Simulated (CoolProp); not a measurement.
CF3OCH3 (HFE-143m) at 298.15 K and 7.1 MPa is throttled through a valve to 4.25 MPa with no heat exchange. Each further row changes one setting.

The numbers come from the reference Helmholtz-energy equation of state, Akasaka 2012 in CoolProp.

```tsv
case	temperature change (K)	final density (kg/m³)
as stated	(withheld)	(withheld)
outlet pressure 1.27 MPa	(withheld)	1090
outlet pressure 5.53 MPa	+0.2	(withheld)
```

Complete the blanks.


- as stated, temperature change (K): +0.4
- as stated, final density (kg/m³): 1110
- outlet pressure 1.27 MPa, temperature change (K): +0.6
- outlet pressure 5.53 MPa, final density (kg/m³): 1120
